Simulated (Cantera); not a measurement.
## SiH₄ + H₂O + N₂ (silicon oxide and oxynitride deposition)

Charge: 1 mol SiH₄, 1.1 mol H₂O, 1 mol N₂.

Method: chemical equilibrium by Gibbs-energy minimisation in Cantera with the NASA 1993 tables (ideal gas, pure condensed phases). Candidate condensed phases: H₂O, Si, SiO₂, Si₂N₂O, Si₃N₄; 35 gas species. N₂ is the only nitrogen source here; it is nearly inert below about 1500 K, so the nitride shown seldom forms there in practice. Mutual solubility and eutectic melting of coexisting phases are not modelled. The tables hold silica as quartz up to 1696 K and as liquid above; real silica turns to tridymite and cristobalite and melts near 1996 K. Gases not in the tables: Si(OH)₄. Kinetics and transport are ignored.

Map the stable condensed phases over T = 1450, 1500, 1550, 1600, 1650, 1700, 1750, 1800, 1850, 1900, 1950 K and P in Pa = 5, 26, 140, 710, 3700, 19000, 100000.


```
T in K \ P in Pa
              5     26    140    710   3700  19000 100000
   1950       A      A      A      B      B      B      C
   1900       A      A      A      B      B      C      C
   1850       A      A      B      B      B      C      C
   1800       A      A      B      B      B      C      C
   1750       A      B      B      B      C      C      C
   1700       B      B      B      B      C      C      C
   1650       B      B      B      C      C      C      C
   1600       B      B      B      C      C      C      C
   1550       B      B      C      C      C      C      C
   1500       B      B      C      C      C      C      C
   1450       B      C      C      C      C      C      C
```
A: gas only; B: SiO₂; C: SiO₂ + Si₂N₂O.
